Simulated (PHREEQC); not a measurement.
PHREEQC input (ion-association model, phreeqc.dat):

```
SOLUTION 1
  temp 90
  units mg/L
  pH 2.91
  pe 9.6
  Na 79.4
  K 47.6
  Ca 245
  Mg 91.8
  Cl 174 charge
  S(6) 1040 as SO4
  Li 3.95
  Pb 42.7
  Zn 12.1
  Cu(2) 8
END
```

Output (species under 1e-10 mol/kgw left out):

```
Initial solution 1.

-----------------------------Solution composition------------------------------

	Elements           Molality       Moles

	Ca                6.123e-03   6.123e-03
	Cl                7.843e-03   7.843e-03  Charge balance
	Cu(2)             1.261e-04   1.261e-04
	K                 1.219e-03   1.219e-03
	Li                5.702e-04   5.702e-04
	Mg                3.783e-03   3.783e-03
	Na                3.460e-03   3.460e-03
	Pb                2.065e-04   2.065e-04
	S(6)              1.085e-02   1.085e-02
	Zn                1.854e-04   1.854e-04

----------------------------Description of solution----------------------------

                                       pH  =   2.910
                                       pe  =   9.600
    Specific Conductance (µS/cm,  90°C)  = 7145
                        Density (g/cm³)  =   0.96691
                               Volume (L)  =   1.03614
                        Activity of water  =   0.999
                 Ionic strength (mol/kgw)  =   3.201e-02
                       Mass of water (kg)  =   1.000e+00
                 Total alkalinity (eq/kg)  =  -3.435e-03
                       Temperature (°C)  =  90.00
                  Electrical balance (eq)  =  -5.146e-13
 Percent error, 100*(Cat-|An|)/(Cat+|An|)  =  -0.00
                               Iterations  =   8
                                  Total H  = 1.110159e+02
                                  Total O  = 5.554960e+01

----------------------------Distribution of species----------------------------

                                               Log       Log       Log    mole V
   Species          Molality    Activity  Molality  Activity     Gamma  cm³/mol

   H+              1.438e-03   1.230e-03    -2.842    -2.910    -0.068      0.00
   OH-             3.902e-10   3.199e-10    -9.409    -9.495    -0.086     -4.91
   H2O             5.551e+01   9.995e-01     1.744    -0.000     0.000     18.66
Ca            6.123e-03
   Ca+2            4.627e-03   2.236e-03    -2.335    -2.650    -0.316    -18.54
   CaSO4           1.444e-03   1.455e-03    -2.840    -2.837     0.003      8.76
   CaHSO4+         5.230e-05   4.318e-05    -4.281    -4.365    -0.083     (0)
Cl            7.843e-03
   Cl-             7.767e-03   6.383e-03    -2.110    -2.195    -0.085     17.08
   PbCl+           5.058e-05   4.176e-05    -4.296    -4.379    -0.083      9.23
   ZnCl+           1.271e-05   1.047e-05    -4.896    -4.980    -0.084     18.95
   CuCl+           1.184e-05   9.752e-06    -4.927    -5.011    -0.084     -7.78
   PbCl2           1.548e-07   1.559e-07    -6.810    -6.807     0.003     37.74
   ZnCl2           8.610e-08   8.674e-08    -7.065    -7.062     0.003     36.17
   CuCl2           5.909e-08   5.953e-08    -7.228    -7.225     0.003     70.03
   PbCl3-          1.331e-09   1.099e-09    -8.876    -8.959    -0.083     69.36
   ZnCl3-          1.039e-09   8.557e-10    -8.984    -9.068    -0.084     18.63
Cu(2)         1.261e-04
   Cu+2            8.432e-05   4.161e-05    -4.074    -4.381    -0.307    -28.19
   CuSO4           2.990e-05   3.012e-05    -4.524    -4.521     0.003     17.28
   CuCl+           1.184e-05   9.752e-06    -4.927    -5.011    -0.084     -7.78
   CuCl2           5.909e-08   5.953e-08    -7.228    -7.225     0.003     70.03
   CuOH+           4.103e-10   3.380e-10    -9.387    -9.471    -0.084     (0)
K             1.219e-03
   K+              1.169e-03   9.595e-04    -2.932    -3.018    -0.086     10.20
   KSO4-           5.030e-05   4.195e-05    -4.298    -4.377    -0.079     33.82
Li            5.702e-04
   Li+             5.642e-04   4.728e-04    -3.249    -3.325    -0.077     -2.58
   LiSO4-          6.089e-06   5.062e-06    -5.215    -5.296    -0.080     (0)
Mg            3.783e-03
   MgSO4           1.991e-03   2.006e-03    -2.701    -2.698     0.003      7.11
   Mg+2            1.791e-03   8.827e-04    -2.747    -3.054    -0.307    -23.94
   MgOH+           3.832e-10   3.224e-10    -9.417    -9.492    -0.075     (0)
Na            3.460e-03
   Na+             3.401e-03   2.821e-03    -2.468    -2.550    -0.081      0.43
   NaSO4-          5.831e-05   4.863e-05    -4.234    -4.313    -0.079      9.10
Pb            2.065e-04
   Pb+2            9.415e-05   4.376e-05    -4.026    -4.359    -0.333    -16.43
   PbSO4           5.990e-05   6.035e-05    -4.223    -4.219     0.003     (0)
   PbCl+           5.058e-05   4.176e-05    -4.296    -4.379    -0.083      9.23
   Pb(SO4)2-2      1.671e-06   7.766e-07    -5.777    -6.110    -0.333     (0)
   PbCl2           1.548e-07   1.559e-07    -6.810    -6.807     0.003     37.74
   PbCl3-          1.331e-09   1.099e-09    -8.876    -8.959    -0.083     69.36
   PbOH+           8.395e-10   6.932e-10    -9.076    -9.159    -0.083     (0)
S(6)          1.085e-02
   SO4-2           5.151e-03   2.452e-03    -2.288    -2.610    -0.322     15.06
   MgSO4           1.991e-03   2.006e-03    -2.701    -2.698     0.003      7.11
   HSO4-           1.945e-03   1.606e-03    -2.711    -2.794    -0.083     41.31
   CaSO4           1.444e-03   1.455e-03    -2.840    -2.837     0.003      8.76
   PbSO4           5.990e-05   6.035e-05    -4.223    -4.219     0.003     (0)
   NaSO4-          5.831e-05   4.863e-05    -4.234    -4.313    -0.079      9.10
   CaHSO4+         5.230e-05   4.318e-05    -4.281    -4.365    -0.083     (0)
   KSO4-           5.030e-05   4.195e-05    -4.298    -4.377    -0.079     33.82
   ZnSO4           4.986e-05   5.023e-05    -4.302    -4.299     0.003     16.32
   CuSO4           2.990e-05   3.012e-05    -4.524    -4.521     0.003     17.28
   LiSO4-          6.089e-06   5.062e-06    -5.215    -5.296    -0.080     (0)
   Pb(SO4)2-2      1.671e-06   7.766e-07    -5.777    -6.110    -0.333     (0)
   Zn(SO4)2-2      1.428e-06   6.639e-07    -5.845    -6.178    -0.333     16.09
Zn            1.854e-04
   Zn+2            1.213e-04   5.793e-05    -3.916    -4.237    -0.321    -28.63
   ZnSO4           4.986e-05   5.023e-05    -4.302    -4.299     0.003     16.32
   ZnCl+           1.271e-05   1.047e-05    -4.896    -4.980    -0.084     18.95
   Zn(SO4)2-2      1.428e-06   6.639e-07    -5.845    -6.178    -0.333     16.09
   ZnCl2           8.610e-08   8.674e-08    -7.065    -7.062     0.003     36.17
   ZnOH+           3.580e-09   2.956e-09    -8.446    -8.529    -0.083     (0)
   ZnCl3-          1.039e-09   8.557e-10    -8.984    -9.068    -0.084     18.63

------------------------------Saturation indices-------------------------------

  Phase               SI** log IAP   log K(363 K,   1 atm)

  Anglesite         0.54     -6.97   -7.51  PbSO4
  Gypsum           -0.47     -5.26   -4.79  CaSO4:2H2O
  H2(g)           -25.28    -28.40   -3.12  H2
  H2O(g)           -0.16     -0.00    0.16  H2O
  Halite           -6.36     -4.74    1.61  NaCl
  O2(g)           -15.24    -18.36   -3.11  O2
  Pb(OH)2          -4.85      1.46    6.31  Pb(OH)2
  Sylvite          -6.38     -5.21    1.17  KCl
  Zn(OH)2(e)       -9.92      1.58   11.50  Zn(OH)2

**For a gas, SI = log10(fugacity). Fugacity = pressure * phi / 1 atm.
  For ideal gases, phi = 1.
```

This is a speciation only: nothing precipitates in the calculation. Saturation is exceeded, for instance for Anglesite; the values hold only as long as no solid forms. At this temperature some constants are extrapolated from 25 °C, and those without enthalpy data are left unchanged. Rows of some solids may be left out of the saturation table. Solids whose constants lack an enthalpy keep their 25 °C log K in the table.
